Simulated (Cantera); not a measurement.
**Premixed flame**

A freely propagating, adiabatic, planar premixed flame of 6.36 % CH4, 2.74 % H2, 19.0 % O2, 71.9 % N2, equivalence ratio 0.74, unburnt at 500 K and 750 Torr; mixture-averaged transport, grid criteria slope 0.08 and curve 0.16, no radiation.

Computed with Cantera and GRI-Mech 3.0 (53 species, 325 reactions). Burning velocities carry a grid error of a few per cent, more on coarse grids.

```csv
z (mm),T (K),u (m/s),x CH4,x H2,x O2,x CH2O,x N2O,x H2O2
-1.19,500,0.794,0.0636,0.0269,0.190,4.57e-8,<1e-8,1.36e-8
-0.790,502,0.797,0.0636,0.0260,0.190,9.73e-7,<1e-8,2.06e-7
-0.593,509,0.807,0.0633,0.0249,0.190,6.49e-6,<1e-8,1.07e-6
-0.395,554,0.878,0.0612,0.0227,0.188,6.39e-5,<1e-8,6.93e-6
-0.198,860,1.37,0.0458,0.0188,0.165,0.000517,1.24e-8,2.25e-5
-0.0988,1211,1.94,0.0266,0.0164,0.133,0.000759,3.73e-8,1.58e-5
0,1558,2.50,0.00692,0.0128,0.0935,0.000531,8.85e-8,1.78e-6
0.0988,1711,2.75,0.000579,0.00803,0.0701,8.43e-5,1.60e-7,6.67e-7
0.198,1769,2.83,2.80e-5,0.00584,0.0620,4.92e-6,2.14e-7,5.62e-7
0.395,1839,2.93,8.90e-8,0.00482,0.0569,1.82e-8,2.58e-7,4.25e-7
0.790,1919,3.04,<1e-8,0.00365,0.0538,<1e-8,2.99e-7,2.84e-7
1.58,1988,3.13,<1e-8,0.00215,0.0520,<1e-8,3.55e-7,1.81e-7
3.16,2032,3.19,<1e-8,0.00104,0.0510,<1e-8,3.73e-7,1.17e-7
```
x: mole fraction of selected species; z is measured from the peak of heat release.

| Item | Value |
|---|---|
| laminar burning velocity | 79.4 cm/s |
| thermal thickness | 0.395 mm |
| peak x(CH2O) | 0.000765 |
| peak x(H2O2) | 2.26e-5 |
| grid points | 138 |
